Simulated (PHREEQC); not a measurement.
1.5 g of hydrous ferric oxide (600 m²/g; 0.2 weak and 0.005 strong sites per Fe, Dzombak-Morel constants, diffuse double layer) in 1 kg of water with 0.001 mol/kgw of an inert sodium salt and 0.014 mmol/kgw BaCl2 and 0.21 mmol/kgw CdCl2, at 25 °C; the pH is set by adding NaOH or the inert anion's acid. Oxygen is held at 0.21 atm. CO2 from the air is kept out. Precipitation was switched off in this run.

The series has 17 steps of pH, from 4 to 10.

All values are PHREEQC results (ion-association model, wateq4f.dat), not measurements.

Q: Near which pH is half of the Ba sorbed, and on which side is more sorbed?

A: Near pH 8.6, with more sorbed at higher pH.

Q: Near which pH is half of the Cd sorbed, and on which side is more sorbed?

A: Near pH 6.5, with more sorbed at higher pH.
